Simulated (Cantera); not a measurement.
Source: NASA polynomial tables (part measured, part estimated), evaluated in Cantera. Values are per mole of reaction as written; species without (g) are pure solids or liquids, kept so even where they would boil at 1 bar. ZrN: taken at fixed stoichiometry.

Between 300 and 1198 K, where is each reaction favourable under standard conditions?
- N2O(g) + Zr → NO(g) + ZrN
- 5 Zr + 2 N2O(g) → 4 ZrN + ZrO2


- N2O(g) + Zr → NO(g) + ZrN: ΔG° is -353 kJ at 300 K and -348 kJ at 1198 K; it stays negative (K > 1). ΔH° is -357 kJ and ΔS° -7 J/K at 1198 K.
- 5 Zr + 2 N2O(g) → 4 ZrN + ZrO2: ΔG° is -2593 kJ at 300 K and -2228 kJ at 1198 K; it stays negative (K > 1). ΔH° is -2718 kJ and ΔS° -409 J/K at 1198 K.
